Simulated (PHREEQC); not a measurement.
Dissolve 0.0074 mol/kgw KH2PO4, 0.011 mol/kgw NaOH and 0.0029 mol/kgw ZnSO4 at 39 °C. Closed to the air; pH follows from the charge balance.

All values are PHREEQC results (ion-association model, wateq4f.dat), not measurements.

**Question.** Give the saturation index SI = log(IAP/K) of Goslarite (ZnSO4:7H2O), Zincite(c) (ZnO), before anything precipitates. Which could form?

**Answer.** Goslarite -4.51; Zincite(c) +3.65. Supersaturated: Zincite(c). (pH 8.79.)

H3PO4, which wateq4f.dat lacks, is added to it with the constant of phreeqc.dat. At this temperature some constants are extrapolated from 25 °C, and those without enthalpy data are left unchanged. The database has no phosphate complexes of Zn.
